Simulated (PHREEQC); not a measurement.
Part of a PHREEQC output (ion-association model, phreeqc.dat) (species under 1e-09 mol/kgw left out):

```
Initial solution 1.

-----------------------------Solution composition------------------------------

	Elements           Molality       Moles

	F                 1.042e-01   1.042e-01
	Na                1.000e-01   1.000e-01

----------------------------Description of solution----------------------------

                                       pH  =   5.145      Charge balance
                                       pe  =   4.000
    Specific Conductance (µS/cm,  95°C)  = 24638
                        Density (g/cm³)  =   0.96614
                               Volume (L)  =   1.03948
                        Activity of water  =   0.997
                 Ionic strength (mol/kgw)  =   9.710e-02
                       Mass of water (kg)  =   1.000e+00
                 Total alkalinity (eq/kg)  =  -4.200e-03
                       Temperature (°C)  =  95.00
                  Electrical balance (eq)  =  -1.532e-10
 Percent error, 100*(Cat-|An|)/(Cat+|An|)  =  -0.00
                               Iterations  =   5
                                  Total H  = 1.110166e+02
                                  Total O  = 5.550622e+01

----------------------------Distribution of species----------------------------

                                               Log       Log       Log    mole V
   Species          Molality    Activity  Molality  Activity     Gamma  cm³/mol

   H+              8.902e-06   7.164e-06    -5.051    -5.145    -0.094      0.00
   OH-             9.088e-08   6.666e-08    -7.042    -7.176    -0.135     -4.90
   H2O             5.551e+01   9.966e-01     1.744    -0.001     0.000     18.73
F             1.042e-01
   F-              9.593e-02   7.037e-02    -1.018    -1.153    -0.135     -3.12
   HF              3.023e-03   3.091e-03    -2.520    -2.510     0.010     14.09
   NaF             2.911e-03   2.977e-03    -2.536    -2.526     0.010      8.62
   HF2-            1.168e-03   8.792e-04    -2.932    -3.056    -0.124     22.28
Na            1.000e-01
   Na+             9.709e-02   7.351e-02    -1.013    -1.134    -0.121      0.66
   NaF             2.911e-03   2.977e-03    -2.536    -2.526     0.010      8.62

------------------------------Saturation indices-------------------------------

  Phase               SI** log IAP   log K(368 K,   1 atm)

  H2(g)           -18.58    -21.68   -3.11  H2
  H2O(g)           -0.08     -0.00    0.08  H2O
  O2(g)           -27.60    -30.72   -3.11  O2

**For a gas, SI = log10(fugacity). Fugacity = pressure * phi / 1 atm.
  For ideal gases, phi = 1.
```

### Question
What share of the F does its main species hold, and what mean charge does dissolved F carry?

### Answer
F- holds 92 % of the F; over all its species the charge per F is -0.93.

No solid was allowed to form. Complexes and solids missing from the database can't appear. Away from 25 °C the constants follow the database's enthalpies or fits; those with neither stay at their 25 °C values. Rows of some solids may be left out of the saturation table. The pe isn't typed and stays at its default of 4, so the indices of metals, sulfur and redox gases mean little. Solids whose constants lack an enthalpy keep their 25 °C log K in the table.
